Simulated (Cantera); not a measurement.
A closed system holds: 1 mol Si, 1.7 mol H₂O, 34 mol H₂, 0.41 mol CO₂.

Equilibrium computed with Cantera from the NASA thermochemical tables; the gas is ideal and each condensed phase is pure. Candidate condensed phases: C, C₆H₆, C₇H₈, C₈H₁₈, H₂O, Si, SiC, SiO₂; 123 gas species. The tables hold silica as quartz up to 1696 K and as liquid above; real silica turns to tridymite and cristobalite and melts near 1996 K. Gases not in the tables: Si(OH)₄. Kinetics and transport are ignored.

What condenses at these points (T in °C, P in Pa): (1600, 22); (1800, 22); (900, 22); (1500, 320); (700, 1000000)?


```
T (°C)  P in Pa  condensed phases  Si condensed (%)
------  -------  ----------------  ----------------
1600         22          gas only               0.0
1800         22          gas only               0.0
900          22              SiO₂             100.0
1500        320              SiO₂              33.4
700     1000000              SiO₂             100.0
```
